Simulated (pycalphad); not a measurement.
CALPHAD calculation (pycalphad, COST 507 light-alloy database (1999)), 1 atm. No gas phase is included, though pure Mg would boil below 1377 °C. These are 1990s assessments: newer ones move some temperatures and phases. Diffusion is slow at the low end, where real alloys seldom reach equilibrium.

Molar enthalpy of Mg-0.91Cu-3.55Si (at.%) in equilibrium (SER reference):

```
T (°C)  H (kJ/mol)                   phases
------  ----------  -----------------------
1377         50.06                   LIQUID
1302         47.50                   LIQUID
1227         44.95                   LIQUID
1152         42.40                   LIQUID
1077         39.84                   LIQUID
1002         37.29                   LIQUID
927          34.74                   LIQUID
852          32.19                   LIQUID
777          29.64                   LIQUID
752          28.79                   LIQUID
702          26.37           LIQUID + MG2SI
627          19.56  LIQUID + HCP_A3 + MG2SI
552          12.74  HCP_A3 + MG2SI + LIQUID
477           9.66   HCP_A3 + MG2SI + CUMG2
452           8.93   HCP_A3 + MG2SI + CUMG2
402           7.48   HCP_A3 + MG2SI + CUMG2
327           5.36   HCP_A3 + MG2SI + CUMG2
252           3.30   HCP_A3 + MG2SI + CUMG2
177           1.29   HCP_A3 + MG2SI + CUMG2
102          -0.65   HCP_A3 + MG2SI + CUMG2
```

Cooling from 752 °C to 477 °C, across the freezing range, releases 19.1 kJ/mol, or 772 J/g. The slope is 34 J/(mol K) in the liquid and 29 J/(mol K) just below the solidus, where it includes any heat of precipitation. Liquidus 733 °C, solidus 478 °C. Changes were sought between steps of 25 K, so a narrower field can be missed.

Database names, with the compositions (at.%) that they take in these runs: MG2SI: Mg 67 Si 33; CUMG2: Mg 67 Cu 33. HCP_A3 is hcp.
